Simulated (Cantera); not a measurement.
**Reactions in the system Cr-H-N-O**

Source: NASA polynomial tables (part measured, part estimated), evaluated in Cantera. Values are per mole of reaction as written; species without (g) are pure solids or liquids, kept so even where they would boil at 1 bar.

2 Cr2N + H2(g) + 2 NO(g) ⇌ H2O2(g) + 4 CrN

```csv
T (K),ΔH° (kJ),ΔS° (J/K),ΔG° (kJ),log10 K
1025,-534.6,-292.0,-235.3,11.99
1050,-534.7,-292.1,-228.0,11.34
1075,-534.9,-292.3,-220.7,10.73
1100,-535.1,-292.4,-213.4,10.13
1125,-535.3,-292.6,-206.1,9.57
1150,-535.5,-292.7,-198.8,9.03
1175,-535.7,-292.9,-191.5,8.51
1200,-535.9,-293.1,-184.1,8.02
1225,-536.2,-293.3,-176.8,7.54
```

3 NO2(g) + 3 Cr2N ⇌ 2 O3(g) + 6 CrN

| T (K) | ΔH° (kJ) | ΔS° (J/K) | ΔG° (kJ) | log10 K |
|---|---|---|---|---|
| 1025 | -129.4 | -177.5 | 52.5 | -2.68 |
| 1050 | -129.5 | -177.5 | 57.0 | -2.83 |
| 1075 | -129.6 | -177.7 | 61.4 | -2.98 |
| 1100 | -129.7 | -177.8 | 65.9 | -3.13 |
| 1125 | -130.0 | -178.0 | 70.3 | -3.26 |
| 1150 | -130.2 | -178.2 | 74.8 | -3.40 |
| 1175 | -130.5 | -178.5 | 79.2 | -3.52 |
| 1200 | -130.8 | -178.7 | 83.7 | -3.64 |
| 1225 | -131.2 | -179.0 | 88.1 | -3.76 |
